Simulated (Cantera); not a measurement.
Standard-state values (1 bar) from the NASA 1993 polynomials, evaluated with Cantera. Values are per mole of reaction as written; species without (g) are pure solids or liquids, kept so even where they would boil at 1 bar.

Cl2(g) + 2 FeCl2 ⇌ 2 FeCl3(g)

```tsv
T (K)	ΔH° (kJ)	ΔS° (J/K)	ΔG° (kJ)	log10 K
373	___	___	___	___
398	174.1	219.9	86.6	-11.37
423	___	___	___	___
448	172.3	215.7	75.7	-8.83
473	171.4	213.7	70.4	-7.77
498	170.5	211.8	65.0	-6.82
523	169.6	210.0	59.8	-5.97
548	168.6	208.2	54.5	-5.20
```

Task: What belongs in the gaps?

Result: 
- 373, ΔH° (kJ): 175.0
- 373, ΔS° (J/K): 222.1
- 373, ΔG° (kJ): 92.1
- 373, log10 K: -12.90
- 423, ΔH° (kJ): 173.2
- 423, ΔS° (J/K): 217.7
- 423, ΔG° (kJ): 81.1
- 423, log10 K: -10.02
